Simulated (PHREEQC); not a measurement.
PHREEQC input (ion-association model, phreeqc.dat):

```
SOLUTION 1
  temp 25
  units mol/kgw
  pH 7 charge
  F 0.071
  N(-3) 0.0013
  Cl 0.11
  K 0.11
END
```

Output:

```
Initial solution 1.

-----------------------------Solution composition------------------------------

	Elements           Molality       Moles

	Cl                1.100e-01   1.100e-01
	F                 7.100e-02   7.100e-02
	K                 1.100e-01   1.100e-01
	N(-3)             1.300e-03   1.300e-03

----------------------------Description of solution----------------------------

                                       pH  =   2.162      Charge balance
                                       pe  =   4.000
    Specific Conductance (µS/cm,  25°C)  = 16420
                        Density (g/cm³)  =   1.00282
                               Volume (L)  =   1.00680
                        Activity of water  =   0.995
                 Ionic strength (mol/kgw)  =   1.197e-01
                       Mass of water (kg)  =   1.000e+00
                 Total alkalinity (eq/kg)  =  -6.970e-02
                       Temperature (°C)  =  25.00
                  Electrical balance (eq)  =  -1.097e-14
 Percent error, 100*(Cat-|An|)/(Cat+|An|)  =  -0.00
                               Iterations  =   8
                                  Total H  = 1.110873e+02
                                  Total O  = 5.550622e+01

----------------------------Distribution of species----------------------------

                                               Log       Log       Log    mole V
   Species          Molality    Activity  Molality  Activity     Gamma  cm³/mol

   H+              8.418e-03   6.886e-03    -2.075    -2.162    -0.087      0.00
   OH-             1.956e-12   1.462e-12   -11.709   -11.835    -0.126     -3.68
   H2O             5.551e+01   9.949e-01     1.744    -0.002     0.000     18.07
Cl            1.100e-01
   Cl-             1.100e-01   8.289e-02    -0.959    -1.081    -0.123     18.37
F             7.100e-02
   HF              5.948e-02   6.114e-02    -1.226    -1.214     0.012     12.50
   F-              7.918e-03   5.920e-03    -2.101    -2.228    -0.126     -1.02
   HF2-            1.801e-03   1.389e-03    -2.745    -2.857    -0.113     22.36
H(0)          6.532e-16
   H2              3.266e-16   3.357e-16   -15.486   -15.474     0.012     28.61
K             1.100e-01
   K+              1.100e-01   8.259e-02    -0.959    -1.083    -0.124      9.26
N(-3)         1.300e-03
   NH4+            1.300e-03   9.474e-04    -2.886    -3.023    -0.137     18.19
   NH3             7.627e-11   7.840e-11   -10.118   -10.106     0.012     24.42
O(0)          0.000e+00
   O2              0.000e+00   0.000e+00   -61.448   -61.436     0.012     30.40

------------------------------Saturation indices-------------------------------

  Phase               SI** log IAP   log K(298 K,   1 atm)

  H2(g)           -12.37    -15.47   -3.10  H2
  H2O(g)           -1.51     -0.00    1.50  H2O
  NH3(g)          -11.90    -10.11    1.80  NH3
  O2(g)           -58.54    -61.44   -2.89  O2
  Sylvite          -3.06     -2.16    0.90  KCl

**For a gas, SI = log10(fugacity). Fugacity = pressure * phi / 1 atm.
  For ideal gases, phi = 1.
```

Precipitation was switched off in this run. Species that the database lacks are ignored. Rows of some solids may be left out of the saturation table. The pe isn't typed and stays at its default of 4, so the indices of metals, sulfur and redox gases mean little.
